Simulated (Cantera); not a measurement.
A closed system holds: 1 mol SiC, 0.021 mol CO₂, 1.8 mol N₂, at 1.30e-5 bar.

These are equilibrium values from Cantera (NASA tables, ideal gas, pure condensed phases), not measurements of a reactor. Candidate condensed phases: C, Si, SiC, SiO₂, Si₂N₂O, Si₃N₄; 34 gas species. N₂ is the only nitrogen source here; it is nearly inert below about 1500 K, so the nitride shown seldom forms there in practice. Mutual solubility and eutectic melting of coexisting phases are not modelled. Rates play no part. All values below are at 1000 °C.

Base state: N₂ 0.981, CO 0.0191, SiO 0.000184 (mole fractions); condensed: SiC(s) + Si₂N₂O(s).

Task: What changes in the equilibrium state with this change: 0.064 mol O₂ added?

Result: 
```json
[
 {"species": "N₂", "before": "0.981", "after": "0.936"},
 {"species": "CO", "before": "0.0191", "after": "0.0642"},
 {"species": "SiO", "before": "0.000184", "after": "0.000285"},
 {"species": "SiC(s), mol", "before": "0.986", "after": "0.901"},
 {"species": "Si₂N₂O(s), mol", "before": "0.00678", "after": "0.0493"}
]
```

Task: What changes in the equilibrium state with this change: CO₂ from 0.021 to 1.2 mol?

Result: 
```
species           before    after
--------------  --------  -------
CO                0.0191    0.587
N₂                 0.981    0.412
SiO             0.000184  0.00103
SiC(s), mol        0.986    0.201
Si₂N₂O(s), mol   0.00678    0.398
```
